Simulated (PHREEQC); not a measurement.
PHREEQC input (ion-association model, phreeqc.dat):

```
SOLUTION 1
  temp 53
  units mol/kgw
  pH 7 charge
  N(5) 0.00462
  Fe(3) 0.0014
  S(6) 0.012
  K 0.024
  Cu(2) 0.00021
END
```

Output (species under 1e-08 mol/kgw left out):

```
Initial solution 1.

-----------------------------Solution composition------------------------------

	Elements           Molality       Moles

	Cu(2)             2.100e-04   2.100e-04
	Fe(3)             1.400e-03   1.400e-03
	K                 2.400e-02   2.400e-02
	N(5)              4.620e-03   4.620e-03
	S(6)              1.200e-02   1.200e-02

----------------------------Description of solution----------------------------

                                       pH  =   3.246      Charge balance
                                       pe  =   4.000
    Specific Conductance (µS/cm,  53°C)  = 5533
                        Density (g/cm³)  =   0.98852
                               Volume (L)  =   1.01413
                        Activity of water  =   0.999
                 Ionic strength (mol/kgw)  =   3.589e-02
                       Mass of water (kg)  =   1.000e+00
                 Total alkalinity (eq/kg)  =  -2.800e-03
                       Temperature (°C)  =  53.00
                  Electrical balance (eq)  =   7.032e-13
 Percent error, 100*(Cat-|An|)/(Cat+|An|)  =   0.00
                               Iterations  =   9
                                  Total H  = 1.110150e+02
                                  Total O  = 5.556935e+01

----------------------------Distribution of species----------------------------

                                               Log       Log       Log    mole V
   Species          Molality    Activity  Molality  Activity     Gamma  cm³/mol

   H+              6.596e-04   5.679e-04    -3.181    -3.246    -0.065      0.00
   H2O             5.551e+01   9.993e-01     1.744    -0.000     0.000     18.26
Cu(2)         2.100e-04
   Cu+2            1.335e-04   6.759e-05    -3.874    -4.170    -0.296    -26.67
   CuSO4           7.649e-05   7.712e-05    -4.116    -4.113     0.004     15.57
Fe(3)         1.400e-03
   FeSO4+          4.624e-04   3.869e-04    -3.335    -3.412    -0.077     (0)
   FeOH+2          4.474e-04   2.192e-04    -3.349    -3.659    -0.310     (0)
   Fe(OH)2+        4.017e-04   3.372e-04    -3.396    -3.472    -0.076     (0)
   Fe(SO4)2-       5.265e-05   4.380e-05    -4.279    -4.358    -0.080     (0)
   Fe+3            1.644e-05   4.275e-06    -4.784    -5.369    -0.585     (0)
   Fe2(OH)2+4      8.519e-06   4.490e-07    -5.070    -6.348    -1.278     (0)
   FeHSO4+2        1.365e-06   6.538e-07    -5.865    -6.185    -0.320     (0)
   Fe3(OH)4+5      2.961e-07   2.982e-09    -6.529    -8.526    -1.997     (0)
   Fe(OH)3         2.313e-07   2.332e-07    -6.636    -6.632     0.004     (0)
K             2.400e-02
   K+              2.284e-02   1.887e-02    -1.641    -1.724    -0.083      9.79
   KSO4-           1.156e-03   9.707e-04    -2.937    -3.013    -0.076     34.51
N(5)          4.620e-03
   NO3-            4.620e-03   3.793e-03    -2.335    -2.421    -0.086     31.48
S(6)          1.200e-02
   SO4-2           9.590e-03   4.683e-03    -2.018    -2.329    -0.311     16.85
   KSO4-           1.156e-03   9.707e-04    -2.937    -3.013    -0.076     34.51
   HSO4-           6.087e-04   5.064e-04    -3.216    -3.296    -0.080     41.50
   FeSO4+          4.624e-04   3.869e-04    -3.335    -3.412    -0.077     (0)
   CuSO4           7.649e-05   7.712e-05    -4.116    -4.113     0.004     15.57
   Fe(SO4)2-       5.265e-05   4.380e-05    -4.279    -4.358    -0.080     (0)
   FeHSO4+2        1.365e-06   6.538e-07    -5.865    -6.185    -0.320     (0)

------------------------------Saturation indices-------------------------------

  Phase               SI** log IAP   log K(326 K,   1 atm)

  Fe(OH)3(a)       -0.52      4.37    4.89  Fe(OH)3
  Goethite          6.28      4.37   -1.91  FeOOH
  H2(g)           -14.61    -17.75   -3.14  H2
  H2O(g)           -0.85     -0.00    0.85  H2O
  Hematite         14.68      8.74   -5.95  Fe2O3
  Jarosite-K        8.16     -3.02  -11.18  KFe3(SO4)2(OH)6
  O2(g)           -45.57    -48.62   -3.04  O2

**For a gas, SI = log10(fugacity). Fugacity = pressure * phi / 1 atm.
  For ideal gases, phi = 1.
```

Precipitation was switched off in this run. The solution is supersaturated, for example in Jarosite-K, Hematite (slow to form), so a real one may precipitate; this is no full list. Constants without temperature data keep their 25 °C values here. Rows of some solids may be left out of the saturation table. The pe isn't typed and stays at its default of 4, so the indices of metals, sulfur and redox gases mean little. The printed conductance leaves out ions that have no diffusion coefficient in the database. Solids whose constants lack an enthalpy keep their 25 °C log K in the table.
